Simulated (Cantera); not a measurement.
A perfectly stirred reactor is fed with 7.13 % C2H4, 19.5 % O2, 73.4 % N2, at 11.0 bar; it is adiabatic with a 673 K inlet, and is followed from long to short residence time, starting on the burning branch (τ in s: 0.024, 0.013, 0.0068, 0.0036, 0.0019, 0.001, 0.00054, 0.00029, 0.00015, 8.1e-05, 4.3e-05, 2.3e-05, 1.2e-05).

Computed with Cantera and GRI-Mech 3.0 (53 species, 325 reactions). GRI-Mech 3.0 was tuned for natural gas; its chemistry of ethylene as a main component is partial and can be far from experiment.

One state of this run: T (K) = 2641; x C2H4 = 1.87e-6; x O2 = 0.00366; x NO2 = 9.09e-7; x CH4 = 2.83e-7; x HCO = 1.22e-7. x: mole fraction; the columns are a selection and need not sum to one.

Task: Which value of τ (s) does it belong to?
A) 0.0068
B) 0.00015
C) 4.3e-5
D) 0.0036

Result: D, 0.0036
